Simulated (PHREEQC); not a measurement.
PHREEQC input (Pitzer model, pitzer.dat):

```
SOLUTION 1
  temp 20
  units mol/kgw
  pH 7 charge
  Na 0.0498
  C(4) 0.0014
END
```

Output (species under 1e-12 mol/kgw left out):

```
Initial solution 1.

-----------------------------Solution composition------------------------------

	Elements           Molality       Moles

	C(4)              1.400e-03   1.400e-03
	Na                4.980e-02   4.980e-02

----------------------------Description of solution----------------------------

                                       pH  =  12.750      Charge balance
                                       pe  =   4.000
    Specific Conductance (µS/cm,  20°C)  = 9252
                        Density (g/cm³)  =   1.00050
                               Volume (L)  =   1.00153
                        Activity of water  =   0.998
                 Ionic strength (mol/kgw)  =   5.120e-02
                       Mass of water (kg)  =   1.000e+00
                 Total alkalinity (eq/kg)  =   4.980e-02
                       Total CO2 (mol/kg)  =   1.400e-03
                       Temperature (°C)  =  20.00
                  Electrical balance (eq)  =  -3.950e-11
 Percent error, 100*(Cat-|An|)/(Cat+|An|)  =  -0.00
                               Iterations  =  14
                         Gamma iterations  =   3
                      Osmotic coefficient  =   0.94058
                         Density of water  =   0.99820
                                  Total H  = 1.110594e+02
                                  Total O  = 5.555742e+01

----------------------------Distribution of species----------------------------

                                                    MacInnes  MacInnes
                                MacInnes       Log       Log       Log    mole V
   Species          Molality    Activity  Molality  Activity     Gamma  cm³/mol

   OH-             4.700e-02   3.847e-02    -1.328    -1.415    -0.087     -4.10
   H2O             5.551e+01   9.983e-01     1.744    -0.001     0.000     18.05
C(4)          1.400e-03
   CO3-2           1.397e-03   6.032e-04    -2.855    -3.220    -0.365     -3.60
   HCO3-           2.759e-06   2.606e-06    -5.559    -5.584    -0.025     24.60
   CO2             1.082e-12   1.091e-12   -11.966   -11.962     0.004     34.19
Na            4.980e-02
   Na+             4.980e-02   4.090e-02    -1.303    -1.388    -0.085     -1.49

------------------------------Saturation indices-------------------------------

  Phase               SI** log IAP   log K(293 K,   1 atm)

  CO2(g)          -10.56    -11.96   -1.41  CO2
  H2O(g)           -1.63     -0.00    1.63  H2O
  Nahcolite        -6.62    -17.36  -10.74  NaHCO3
  Natron           -5.18     -6.00   -0.82  Na2CO3:10H2O
  Trona           -11.97    -23.36  -11.38  Na3H(CO3)2:2H2O

**For a gas, SI = log10(fugacity). Fugacity = pressure * phi / 1 atm.
  For ideal gases, phi = 1.
```

This is a speciation only: nothing precipitates in the calculation. Species that the database lacks are ignored. Rows of some solids may be left out of the saturation table. The pe isn't typed and stays at its default of 4, so the indices of metals, sulfur and redox gases mean little.
